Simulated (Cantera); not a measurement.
A perfectly stirred reactor is fed with 2.49 % C₂H₆, 1.91 % O₂, 95.6 % N₂, equivalence ratio 4.5, at 920000 Pa; it is held at 1475 K, and followed from long to short residence time.

Detailed kinetics in Cantera: GRI-Mech 3.0 (53 species, 325 reactions). The temperature is held fixed by assumption; the heat of reaction is taken as removed at once.

x: mole fraction; the columns are a selection and need not sum to one.

```csv
τ (s),x C₂H₆,x O₂,x HO₂,x OH,x CO₂,x N₂O,x CH₂O
6.9,8.50e-6,2.87e-5,4.99e-9,8.90e-9,0.00279,1.29e-10,2.92e-7
2.2,1.72e-5,7.66e-5,1.52e-8,1.25e-8,0.00298,3.79e-10,8.10e-7
0.68,3.72e-5,0.000177,4.41e-8,1.92e-8,0.00292,…,1.99e-6
0.21,7.64e-5,0.000346,1.20e-7,3.23e-8,0.00263,…,4.22e-6
0.067,0.000148,0.000606,3.00e-7,5.81e-8,0.00228,…,8.20e-6
0.021,0.000285,0.00103,7.23e-7,1.14e-7,0.00190,…,1.60e-5
0.0065,0.000560,0.00173,1.69e-6,2.46e-7,0.00153,…,3.22e-5
0.0020,0.00114,0.00291,3.90e-6,5.68e-7,0.00119,…,6.77e-5
0.00064,0.00230,0.00487,9.02e-6,1.31e-6,0.000866,…,0.000143
```

Question: Fill in the missing entries.

Answer: 
- 0.68, x N₂O: 1.03e-9
- 0.21, x N₂O: 2.41e-9
- 0.067, x N₂O: 4.85e-9
- 0.021, x N₂O: 8.73e-9
- 0.0065, x N₂O: 1.42e-8
- 0.0020, x N₂O: 2.06e-8
- 0.00064, x N₂O: 2.55e-8
